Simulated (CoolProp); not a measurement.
A simple Rankine cycle with acetone: condensing at 319.15 K, boiler at 0.515 MPa, turbine inlet 426.2 K, turbine efficiency 0.6, pump efficiency 0.8, no recuperator. Each further row changes one setting.

Values from CoolProp's reference Helmholtz-energy equation of state, Lemmon 2006. It is a short technical equation, of lower accuracy than the large ones.

| case | thermal efficiency (%) | net work (kJ/kg) | heat in (kJ/kg) | turbine exit temperature (K) | volume ratio over the turbine |
|---|---|---|---|---|---|
| as stated | 9.3 | 61.8 | 661 | [?] | [?] |
| turbine inlet 446.2 K | 9.4 | 65.7 | 698 | 397.3 | 6.87 |
| condensing temperature 311.15 K | 10.4 | [?] | [?] | 370.0 | 9.22 |
| boiler pressure 0.36 MPa | 7.9 | 52.5 | 668 | [?] | 4.82 |
| turbine efficiency 0.5 | 7.8 | [?] | 661 | 383.0 | 7.03 |

Question: Some entries are withheld; supply them.

Answer: 
- as stated, turbine exit temperature (K): 376.4
- as stated, volume ratio over the turbine: 6.90
- condensing temperature 311.15 K, net work (kJ/kg): 70.5
- condensing temperature 311.15 K, heat in (kJ/kg): 679
- boiler pressure 0.36 MPa, turbine exit temperature (K): 386.7
- turbine efficiency 0.5, net work (kJ/kg): 51.3
